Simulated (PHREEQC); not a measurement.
PHREEQC input (ion-association model, wateq4f.dat):

```
SOLUTION 1
  temp 25
  units mmol/kgw
  pH 7 charge
  Cl 27.8
  Ni 13
  Na 1.8
END
```

Output:

```
Initial solution 1.

-----------------------------Solution composition------------------------------

	Elements           Molality       Moles

	Cl                2.780e-02   2.780e-02
	Na                1.800e-03   1.800e-03
	Ni                1.300e-02   1.300e-02

----------------------------Description of solution----------------------------

                                       pH  =   6.028      Charge balance
                                       pe  =   4.000
                        Activity of water  =   0.999
                 Ionic strength (mol/kgw)  =   3.989e-02
                       Mass of water (kg)  =   1.000e+00
                 Total alkalinity (eq/kg)  =   1.400e-17
                       Temperature (°C)  =  25.00
                  Electrical balance (eq)  =   3.337e-16
 Percent error, 100*(Cat-|An|)/(Cat+|An|)  =   0.00
                               Iterations  =   5
                                  Total H  = 1.110124e+02
                                  Total O  = 5.550622e+01

----------------------------Distribution of species----------------------------

                                               Log       Log       Log    mole V
   Species          Molality    Activity  Molality  Activity     Gamma  cm³/mol

   H+              1.086e-06   9.374e-07    -5.964    -6.028    -0.064      0.00
   OH-             1.291e-08   1.067e-08    -7.889    -7.972    -0.083     (0)
   H2O             5.551e+01   9.993e-01     1.744    -0.000     0.000     18.07
Cl            2.780e-02
   Cl-             2.733e-02   2.262e-02    -1.563    -1.646    -0.082     (0)
   NiCl+           4.139e-04   3.452e-04    -3.383    -3.462    -0.079     (0)
   NiCl2           2.809e-05   2.834e-05    -4.552    -4.548     0.004     (0)
H(0)          1.233e-23
   H2              6.164e-24   6.221e-24   -23.210   -23.206     0.004     (0)
Na            1.800e-03
   Na+             1.800e-03   1.505e-03    -2.745    -2.822    -0.078     (0)
Ni            1.300e-02
   Ni+2            1.256e-02   6.077e-03    -1.901    -2.216    -0.315     (0)
   NiCl+           4.139e-04   3.452e-04    -3.383    -3.462    -0.079     (0)
   NiCl2           2.809e-05   2.834e-05    -4.552    -4.548     0.004     (0)
   NiOH+           1.072e-06   8.942e-07    -5.970    -6.049    -0.079     (0)
   Ni(OH)2         6.842e-10   6.905e-10    -9.165    -9.161     0.004     (0)
   Ni(OH)3-        8.825e-15   7.361e-15   -14.054   -14.133    -0.079     (0)
O(0)          0.000e+00
   O2              0.000e+00   0.000e+00   -45.972   -45.968     0.004     (0)

------------------------------Saturation indices-------------------------------

  Phase               SI** log IAP   log K(298 K,   1 atm)

  Bunsenite        -2.61      9.84   12.45  NiO
  H2(g)           -20.06    -23.21   -3.15  H2
  H2O(g)           -1.51     -0.00    1.51  H2O
  Halite           -6.05     -4.47    1.58  NaCl
  Ni(OH)2          -0.96      9.84   10.80  Ni(OH)2
  O2(g)           -43.08    -45.97   -2.89  O2

**For a gas, SI = log10(fugacity). Fugacity = pressure * phi / 1 atm.
  For ideal gases, phi = 1.
```

No solid was allowed to form. Species that the database lacks are ignored. Rows of some solids may be left out of the saturation table. The pe isn't typed and stays at its default of 4, so the indices of metals, sulfur and redox gases mean little.
